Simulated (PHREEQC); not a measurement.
## Nickel, zinc or cadmium bath

A solution holds 4.6 mmol/kgw ZnCl2 and 9.5 mmol/kgw Na2SO4, at 25 °C. Closed to the air; pH follows from the charge balance.

All values are PHREEQC results (ion-association model, phreeqc.dat), not measurements.

Problem. Give the saturation index SI = log(IAP/K) of Halite (NaCl), Zn(OH)2(e) (Zn(OH)2), before anything precipitates. Which could form?

Solution. Halite -5.49; Zn(OH)2(e) -2.50. All of them are undersaturated. (pH 5.91.)

A positive SI says that a solid can form, not how fast.
